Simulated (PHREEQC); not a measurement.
Part of a PHREEQC output (ion-association model, phreeqc.dat) (species under 1e-09 mol/kgw left out):

```
Initial solution 1.

-----------------------------Solution composition------------------------------

	Elements           Molality       Moles

	K                 1.020e-03   1.020e-03
	Na                1.600e-03   1.600e-03
	Si                5.100e-04   5.100e-04

----------------------------Description of solution----------------------------

                                       pH  =  11.831      Charge balance
                                       pe  =   4.000
    Specific Conductance (µS/cm,  10°C)  = 375
                        Density (g/cm³)  =   0.99985
                               Volume (L)  =   1.00031
                        Activity of water  =   1.000
                 Ionic strength (mol/kgw)  =   2.629e-03
                       Mass of water (kg)  =   1.000e+00
                 Total alkalinity (eq/kg)  =   2.620e-03
                       Temperature (°C)  =  10.00
                  Electrical balance (eq)  =  -1.735e-18
 Percent error, 100*(Cat-|An|)/(Cat+|An|)  =  -0.00
                               Iterations  =  10
                                  Total H  = 1.110161e+02
                                  Total O  = 5.551037e+01

----------------------------Distribution of species----------------------------

                                               Log       Log       Log    mole V
   Species          Molality    Activity  Molality  Activity     Gamma  cm³/mol

   OH-             2.109e-03   1.995e-03    -2.676    -2.700    -0.024     -5.00
   H2O             5.551e+01   9.999e-01     1.744    -0.000     0.000     18.02
K             1.020e-03
   K+              1.020e-03   9.650e-04    -2.991    -3.015    -0.024      8.41
Na            1.600e-03
   Na+             1.600e-03   1.515e-03    -2.796    -2.820    -0.024     -2.46
Si            5.100e-04
   H3SiO4-         4.925e-04   4.661e-04    -3.308    -3.331    -0.024     27.40
   H2SiO4-2        9.166e-06   7.388e-06    -5.038    -5.131    -0.094     (0)
   H4SiO4          8.292e-06   8.297e-06    -5.081    -5.081     0.000     53.67

------------------------------Saturation indices-------------------------------

  Phase               SI** log IAP   log K(283 K,   1 atm)

  Chalcedony       -1.35     -5.08   -3.73  SiO2
  H2(g)           -31.69    -34.74   -3.05  H2
  H2O(g)           -1.91     -0.00    1.91  H2O
  O2(g)           -25.22    -27.99   -2.77  O2
  Quartz           -0.87     -5.08   -4.21  SiO2
  SiO2(a)          -2.24     -5.08   -2.84  SiO2

**For a gas, SI = log10(fugacity). Fugacity = pressure * phi / 1 atm.
  For ideal gases, phi = 1.
```

Problem. What share of the Si does its main species hold, and what mean charge does dissolved Si carry?

Solution. H3SiO4- holds 97 % of the Si; over all its species the charge per Si is -1.00.

No solid was allowed to form. Away from 25 °C the constants follow the database's enthalpies or fits; those with neither stay at their 25 °C values. Rows of some solids may be left out of the saturation table. The pe isn't typed and stays at its default of 4, so the indices of metals, sulfur and redox gases mean little. The printed conductance leaves out ions that have no diffusion coefficient in the database. Solids whose constants lack an enthalpy keep their 25 °C log K in the table.
